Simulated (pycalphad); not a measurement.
Computed with pycalphad from the COST 507 light-alloy database (1999), at 1 atm. The data set is of 1999 and partly superseded. Phase fractions are per mole of atoms. Diffusion is slow at the low end, where real alloys seldom reach equilibrium.

Give the equilibrium state of Hf-0.1915B (wt.%) at 352 °C.

hcp, fraction 0.939, with <0.01 B wt.%; BM, fraction 0.061, with 5.7 B wt.%.

Give the equilibrium state of Hf-0.1915B (wt.%) at 2002 °C.


```
T = 2275.00 K, P = 101325 Pa, N = 1 mol of atoms
G = -178262 J/mol, H = 73100 J/mol, S = 110.49 J/(mol K)  (SER reference)
chemical potentials (J/mol): Hf -176598, B -230808
phase             fraction      x(Hf)       x(B)
BCC_A2              0.7653     0.9939     0.0061
LIQUID              0.2347     0.8891     0.1109
```

Database names, with the compositions (at.%) that they take in these runs: BM: Hf 50 B 50. BCC_A2 is bcc.
